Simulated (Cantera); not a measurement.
Input: 1 mol CHF₃, 0.027 mol HCl, 0.071 mol H₂, 0.075 mol F₂, equilibrated at 2725 K and 0.00975 Torr.

Equilibrium computed with Cantera from the NASA thermochemical tables; the gas is ideal and each condensed phase is pure. Candidate condensed phases: C, C₆H₆, C₇H₈, C₈H₁₈; 118 gas species. The numbers say what is thermodynamically allowed, not how fast it happens.

Base state: F 0.597, H 0.167, HF 0.0933, C 0.0749, C₃ 0.0380, CF 0.0126, C₂ 0.0107, Cl 0.00602 (mole fractions); condensed: gas only.

Q: What changes in the equilibrium state with this change: temperature from 2725 K to 2973 K?

A: 
```
species   before    after
-------  -------  -------
F          0.597    0.589
H          0.167    0.212
C         0.0749    0.168
HF        0.0933   0.0131
C₃        0.0380  0.00313
CF        0.0126  0.00360
C₂        0.0107  0.00566
C₅       3.27e-5  1.65e-7
C₄       1.86e-5  5.47e-7
CF₂      4.25e-5  1.74e-6
```

Q: What changes in the equilibrium state with this change: H₂ from 0.071 to 1.4 mol?

A: 
```csv
species,before,after
H,0.167,0.435
F,0.597,0.329
HF,0.0933,0.134
CF,0.0126,0.00578
C₃,0.0380,0.0219
C₂,0.0107,0.00738
C,0.0749,0.0623
H₂,9.35e-5,0.000631
CF₂,4.25e-5,1.08e-5
C₅,3.27e-5,1.31e-5
C₄,1.86e-5,8.95e-6
```

Q: What changes in the equilibrium state with this change: HCl from 0.027 to 1.2 mol?

A: 
```json
[
 {"species": "F", "before": "0.597", "after": "0.374"},
 {"species": "H", "before": "0.167", "after": "0.259"},
 {"species": "Cl", "before": "0.00602", "after": "0.179"},
 {"species": "CF", "before": "0.0126", "after": "0.00654"},
 {"species": "C₃", "before": "0.0380", "after": "0.0218"},
 {"species": "C₂", "before": "0.0107", "after": "0.00737"},
 {"species": "C", "before": "0.0749", "after": "0.0623"},
 {"species": "HF", "before": "0.0933", "after": "0.0902"},
 {"species": "HCl", "before": "4.85e-6", "after": "0.000223"},
 {"species": "CF₂", "before": "4.25e-5", "after": "1.38e-5"},
 {"species": "C₅", "before": "3.27e-5", "after": "1.30e-5"},
 {"species": "H₂", "before": "9.35e-5", "after": "0.000224"}
]
```
